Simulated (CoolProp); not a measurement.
The fluid at 331.75 K and 0.0166 MPa expands adiabatically to 0.00287 MPa with isentropic efficiency 0.9. The same conditions are run with several fluids, on thermodynamics alone (safety and materials aside).

Model: reference Helmholtz-energy equation of state of each fluid (acetone: Lemmon 2006; R1224YDZ: Akasaka 2023; tetrahydrofuran: Fiedler 2023; CH3F (R41): Lemmon 2006; trans-2-butene: Lemmon 2005), in CoolProp.

| fluid | work (kJ/kg) | final temperature (K) | final density (kg/m³) |
|---|---|---|---|
| acetone | 67.9 | 279.0 | (withheld) |
| R1224YDZ | (withheld) | 296.3 | 0.173 |
| tetrahydrofuran | (withheld) | (withheld) | 0.0887 |
| CH3F (R41) | (withheld) | (withheld) | 0.0503 |
| trans-2-butene | (withheld) | 286.7 | (withheld) |

### Question
Complete the blanks.

### Answer

- acetone, final density (kg/m³): 0.0721
- R1224YDZ, work (kJ/kg): 27.5
- tetrahydrofuran, work (kJ/kg): 55.1
- tetrahydrofuran, final temperature (K): 281.0
- CH3F (R41), work (kJ/kg): 106
- CH3F (R41), final temperature (K): 233.7
- trans-2-butene, work (kJ/kg): 71.6
- trans-2-butene, final density (kg/m³): 0.0676
